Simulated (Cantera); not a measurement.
A Cantera script and what it prints.

```python
import numpy as np
import cantera as ct

gas_names = """
    C CF CF2 CF3 CF4 CH CHF3 CH2 CH2F2 CH3 CH3F CH4 C2 C2F2 C2F4 C2H C2HF C2H2,acetylene C2H2,vinylidene
    C2H3,vinyl C2H4 C2H5 C2H6 C3 C3H3,propargyl C3H4,allene C3H4,propyne C3H4,cyclo- C3H5,allyl
    C3H6,propylene C3H6,cyclo- C3H7,n-propyl C3H7,i-propyl C3H8 C4 C4H2 C4H4,1,3-cyclo- C4H6,butadiene
    C4H6,2-butyne C4H6,cyclo- C4H8,1-butene C4H8,cis2-buten C4H8,tr2-butene C4H8,isobutene C4H8,cyclo-
    C4H9,n-butyl C4H9,i-butyl C4H9,s-butyl C4H9,t-butyl C4H10,isobutane C4H10,n-butane C5 C5H6,1,3cyclo-
    C5H8,cyclo- C5H10,1-pentene C5H10,cyclo- C5H11,pentyl C5H11,t-pentyl C5H12,n-pentane C5H12,i-pentane
    CH3C(CH3)2CH3 C6H2 C6H5,phenyl C6H6 C6H10,cyclo- C6H12,1-hexene C6H12,cyclo- C6H13,n-hexyl
    C7H7,benzyl C7H8 C7H14,1-heptene C7H15,n-heptyl C7H16,n-heptane C8H8,styrene C8H10,ethylbenz
    C8H16,1-octene C8H17,n-octyl C8H18,isooctane C8H18,n-octane C9H19,n-nonyl C10H8,naphthale
    C10H21,n-decyl C12H9,o-bipheny C12H10,bipheny F F2 H HF H2 H2F2 H3F3 H4F4 H5F5 H6F6 H7F7
""".split()
cond_names = """
    C(gr) C6H6(L) C7H8(L) C8H18(L),n-octa
""".split()


def load(file, names, dense=False):
    # The tables refer to 1 bar. Condensed volumes are neglected.
    table = {s.name: s for s in ct.Species.list_from_file(file)}
    out = []
    for n in names:
        d = dict(table[n].input_data)
        d["thermo"] = dict(d["thermo"], **{"reference-pressure": 1e5})
        if dense:
            d["equation-of-state"] = {"model": "constant-volume", "density": "1e6 g/cm^3"}
        out.append(ct.Species.from_dict(d))
    return out


gas = ct.Solution(thermo="ideal-gas", species=load("nasa_gas.yaml", gas_names))
cond = {s.name: ct.Solution(thermo="fixed-stoichiometry", species=[s], name=s.name)
        for s in load("nasa_condensed.yaml", cond_names, dense=True)}
atoms = {
    'CH2F2': {'C': 1, 'H': 2, 'F': 2},
}
top_T = {'C(gr)': 4500}  # K; cautious upper limits of use, not melting points


def equilibrate(T, P, feed):
    n = {}
    for name, mol in feed.items():
        for a, k in atoms[name].items():
            n[a] = n.get(a, 0.0) + k * mol
    gas.TPX = T, P, n
    mass = sum(n.values()) * gas.mean_molecular_weight
    gas.equilibrate("TP")
    valid = [c for c in cond.values() if c.min_temp <= T <= top_T.get(c.name, c.max_temp)]
    mix = ct.Mixture([(gas, mass / gas.mean_molecular_weight)] + [(c, 0.0) for c in valid])
    mix.T, mix.P = T, P
    mix.equilibrate("TP", solver="vcs", rtol=1e-11, max_steps=5000)
    return mix


results = []
feed = {'CH2F2': 1}  # mol
T = 1698.15  # K
P = 74000  # Pa
mix = equilibrate(T, P, feed)
results.append((T, P, feed, dict(zip(mix.species_names, mix.species_moles))))
print(gas.report(threshold=0.001))
for i in range(1, mix.n_phases):
    print(f"{mix.phase(i).name:16s} {mix.phase_moles(i):12.5e} mol")
```

It prints:

```
       temperature   1698.2 K
          pressure   74000 Pa
           density   0.10486 kg/m^3
  mean mol. weight   20.007 kg/kmol
   phase of matter   gas

                          1 kg             1 kmol
                     ---------------   ---------------
          enthalpy       -1.1487e+07       -2.2982e+08  J
   internal energy       -1.2192e+07       -2.4394e+08  J
           entropy             11420        2.2848e+05  J/K
    Gibbs function       -3.0879e+07        -6.178e+08  J
 heat capacity c_p            1648.8             32987  J/K
 heat capacity c_v            1233.2             24672  J/K

                      mass frac. Y      mole frac. X     chem. pot. / RT
                     ---------------   ---------------   ---------------
                HF           0.99991           0.99994           -43.755
     [  +94 minor]        8.8847e-05         5.931e-05

C(gr)             9.99967e-01 mol
```

Method: chemical equilibrium by Gibbs-energy minimisation in Cantera with the NASA 1993 tables (ideal gas, pure condensed phases).
